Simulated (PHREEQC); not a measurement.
Consider water at 60 °C with 0.0079 mol HF, 0.018 mol (CH3)4NF and 3.4e-05 mol HCl per kg of water. Closed to the air; pH follows from the charge balance.

Model: ion-association model, wateq4f.dat, run in PHREEQC.

Each row changes one thing in this solution. Precipitation was switched off in this run.

```csv
case,pH,ionic strength (mol/kgw),HF (mol/kgw),HF2- (mol/kgw),H2F2 (mol/kgw)
as made,3.79,0.0182,0.00713,0.000554,3.48e-5
HCl left out,3.80,0.0182,0.00710,0.000552,3.45e-5
HCl replaced by (CH3)4NCl at the same molality,3.80,0.0182,0.00710,0.000552,3.45e-5
0.017 mol/kgw NaCl added,3.77,0.0351,0.00712,0.000552,3.48e-5
0.0012 mol/kgw (NH4)2HPO4 added,3.89,0.0205,0.00601,0.000500,2.47e-5
HCl from 3.4e-05 to 0.00017 mol/kgw,3.78,0.0182,0.00725,0.000559,3.60e-5
HF left out,6.17,0.0180,3.09e-5,2.45e-6,6.54e-10
```

Complexes and solids missing from the database can't appear. (CH3)4N+ isn't in the database: it is added as a free cation with an ion size of 4 Å. H3PO4, which wateq4f.dat lacks, is added to it with the constant of phreeqc.dat. Constants without temperature data keep their 25 °C values here.
